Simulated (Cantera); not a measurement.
An adiabatic, constant-pressure homogeneous reactor starts with 10.0 % C2H4, 21.4 % O2, 68.6 % N2, equivalence ratio 1.4, at 1348 K and 26000 Pa.

Cantera simulation using GRI-Mech 3.0 (53 species, 325 reactions); the numbers are that mechanism's predictions, not measurements. GRI-Mech 3.0 was tuned for natural gas; its chemistry of ethylene as a main component is partial and can be far from experiment.

Predict: time of steepest temperature rise; temperature at 0.300 s; equilibrium temperature; x(O2) at 0.300 s; x(N2O) at 0.300 s; x(O) at 0.300 s; x(H) at 0.300 s; x(OH) at 0.300 s; x(NO) at 0.300 s.


| Quantity | Result |
|---|---|
| time of steepest temperature rise | 0.212 ms |
| temperature at 0.300 s | 2753 K |
| equilibrium temperature | 2753 K |
| x(O2) at 0.300 s | 0.00748 (gas-phase equilibrium 0.00748) |
| x(N2O) at 0.300 s | 1.42e-7 (gas-phase equilibrium 1.42e-7) |
| x(O) at 0.300 s | 0.00767 (gas-phase equilibrium 0.00767) |
| x(H) at 0.300 s | 0.0289 (gas-phase equilibrium 0.0289) |
| x(OH) at 0.300 s | 0.0188 (gas-phase equilibrium 0.0188) |
| x(NO) at 0.300 s | 0.00570 (gas-phase equilibrium 0.00570) |
